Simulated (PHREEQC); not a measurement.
PHREEQC input (ion-association model, phreeqc.dat):

```
SOLUTION 1
  temp 25
  units mmol/kgw
  pH 7 charge
  S(-2) 0.65
  Na 8.2
END
```

Output (species under 1e-08 mol/kgw left out):

```
Initial solution 1.

-----------------------------Solution composition------------------------------

	Elements           Molality       Moles

	Na                8.200e-03   8.200e-03
	S(-2)             6.500e-04   6.500e-04

----------------------------Description of solution----------------------------

                                       pH  =  11.827      Charge balance
                                       pe  =   4.000
    Specific Conductance (µS/cm,  25°C)  = 1813
                        Density (g/cm³)  =   0.99741
                               Volume (L)  =   1.00294
                        Activity of water  =   1.000
                 Ionic strength (mol/kgw)  =   8.263e-03
                       Mass of water (kg)  =   1.000e+00
                 Total alkalinity (eq/kg)  =   8.200e-03
                       Temperature (°C)  =  25.00
                  Electrical balance (eq)  =  -3.208e-12
 Percent error, 100*(Cat-|An|)/(Cat+|An|)  =  -0.00
                               Iterations  =   8
                                  Total H  = 1.110205e+02
                                  Total O  = 5.551370e+01

----------------------------Distribution of species----------------------------

                                               Log       Log       Log    mole V
   Species          Molality    Activity  Molality  Activity     Gamma  cm³/mol

   OH-             7.487e-03   6.798e-03    -2.126    -2.168    -0.042     -4.04
   H2O             5.551e+01   9.997e-01     1.744    -0.000     0.000     18.07
Na            8.200e-03
   Na+             8.200e-03   7.467e-03    -2.086    -2.127    -0.041     -1.39
S(-2)         6.500e-04
   HS-             5.873e-04   5.332e-04    -3.231    -3.273    -0.042     20.66
   S-2             6.272e-05   4.326e-05    -4.203    -4.364    -0.161     (0)

------------------------------Saturation indices-------------------------------

  Phase               SI** log IAP   log K(298 K,   1 atm)

  H2(g)           -31.70    -34.80   -3.10  H2
  H2O(g)           -1.50     -0.00    1.50  H2O
  H2S(g)           -7.11    -15.10   -7.99  H2S
  O2(g)           -19.88    -22.77   -2.89  O2
  Sulfur           18.61     23.50    4.88  S

**For a gas, SI = log10(fugacity). Fugacity = pressure * phi / 1 atm.
  For ideal gases, phi = 1.
```

This is a speciation only: nothing precipitates in the calculation. The database's pK near 12.9 for HS-/S-2 is now thought far too low, so its S-2 is overstated. Rows of some solids may be left out of the saturation table. The pe isn't typed and stays at its default of 4, so the indices of metals, sulfur and redox gases mean little.
